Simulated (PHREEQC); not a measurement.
PHREEQC input (ion-association model, wateq4f.dat):

```
SOLUTION_SPECIES
  PO4-3 + 3H+ = H3PO4  # constants of phreeqc.dat
    -log_k 21.721
    -delta_h -10.1 kJ
SOLUTION 1
  temp 20
  units mmol/kgw
  pH 7 charge
  P 1.5
  Na 3.3
  F 29
END
```

Output (species under 1e-12 mol/kgw left out):

```
Initial solution 1.

-----------------------------Solution composition------------------------------

	Elements           Molality       Moles

	F                 2.900e-02   2.900e-02
	Na                3.300e-03   3.300e-03
	P                 1.500e-03   1.500e-03

----------------------------Description of solution----------------------------

                                       pH  =   2.505      Charge balance
                                       pe  =   4.000
                        Activity of water  =   0.999
                 Ionic strength (mol/kgw)  =   6.665e-03
                       Mass of water (kg)  =   1.000e+00
                 Total alkalinity (eq/kg)  =  -2.720e-02
                       Temperature (°C)  =  20.00
                  Electrical balance (eq)  =   2.279e-13
 Percent error, 100*(Cat-|An|)/(Cat+|An|)  =   0.00
                               Iterations  =   9
                                  Total H  = 1.110426e+02
                                  Total O  = 5.551222e+01

----------------------------Distribution of species----------------------------

                                               Log       Log       Log    mole V
   Species          Molality    Activity  Molality  Activity     Gamma  cm³/mol

   H+              3.374e-03   3.125e-03    -2.472    -2.505    -0.033      0.00
   OH-             2.369e-12   2.171e-12   -11.626   -11.663    -0.038     (0)
   H2O             5.551e+01   9.994e-01     1.744    -0.000     0.000     18.05
F             2.900e-02
   HF              2.041e-02   2.044e-02    -1.690    -1.689     0.001     (0)
   F-              5.201e-03   4.768e-03    -2.284    -2.322    -0.038     (0)
   H2F2            1.299e-03   1.301e-03    -2.886    -2.886     0.001     (0)
   HF2-            3.912e-04   3.586e-04    -3.408    -3.445    -0.038     (0)
   NaF             8.285e-06   8.298e-06    -5.082    -5.081     0.001     (0)
Na            3.300e-03
   Na+             3.292e-03   3.024e-03    -2.483    -2.519    -0.037     (0)
   NaF             8.285e-06   8.298e-06    -5.082    -5.081     0.001     (0)
   NaHPO4-         1.222e-10   1.124e-10    -9.913    -9.949    -0.036     (0)
P             1.500e-03
   H2PO4-          1.073e-03   9.875e-04    -2.969    -3.005    -0.036     (0)
   H3PO4           4.269e-04   4.276e-04    -3.370    -3.369     0.001     (0)
   HPO4-2          2.667e-08   1.907e-08    -7.574    -7.720    -0.146     (0)
   NaHPO4-         1.222e-10   1.124e-10    -9.913    -9.949    -0.036     (0)

------------------------------Saturation indices-------------------------------

  Phase               SI** log IAP   log K(293 K,   1 atm)

  H2(g)           -13.01    -16.14   -3.13  H2
  H2O(g)           -1.64     -0.00    1.64  H2O
  O2(g)           -58.89    -61.74   -2.85  O2

**For a gas, SI = log10(fugacity). Fugacity = pressure * phi / 1 atm.
  For ideal gases, phi = 1.
```

No solid was allowed to form. wateq4f.dat counts part of the HF as a dimer, H2F2, which phreeqc.dat doesn't know; its constant is uncertain. H3PO4, which wateq4f.dat lacks, is added to it with the constant of phreeqc.dat. Rows of some solids may be left out of the saturation table. The pe isn't typed and stays at its default of 4, so the indices of metals, sulfur and redox gases mean little.
